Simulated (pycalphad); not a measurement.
Source of the numbers: pycalphad with the COST 507 light-alloy database (1999); pressure 1 atm. The database dates from 1999; later assessments differ in places, in temperatures and in the compounds included. Kinetics are ignored, which matters at the lower temperatures.

Q: Which phases does Cr-85 at.% Cu hold at 1228 K, with what compositions and amounts?

A: bcc with <0.01 at.% Cu and fcc with 99.66 at.% Cu. The lever rule gives (85 − 0.0)/(99.7 − 0.0) = 0.85 of fcc and 0.15 of bcc.

Q: Which phases does Cr-62 at.% Cu hold at 532 K, with what compositions and amounts?

A: bcc with <0.01 at.% Cu and fcc with >99.99 at.% Cu. The lever rule gives (62 − 0.0)/(100.0 − 0.0) = 0.62 of fcc and 0.38 of bcc.

Q: Which phases does Cr-41 at.% Cu hold at 943 K, with what compositions and amounts?

A: bcc with <0.01 at.% Cu and fcc with 99.98 at.% Cu. The lever rule gives (41 − 0.0)/(100.0 − 0.0) = 0.41 of fcc and 0.59 of bcc.

Q: Which phases does Cr-2 at.% Cu hold at 1735 K, with what compositions and amounts?

A: bcc with <0.01 at.% Cu and liquid with 83.9 at.% Cu. The lever rule gives (2 − 0.0)/(83.9 − 0.0) = 0.02 of liquid and 0.98 of bcc.
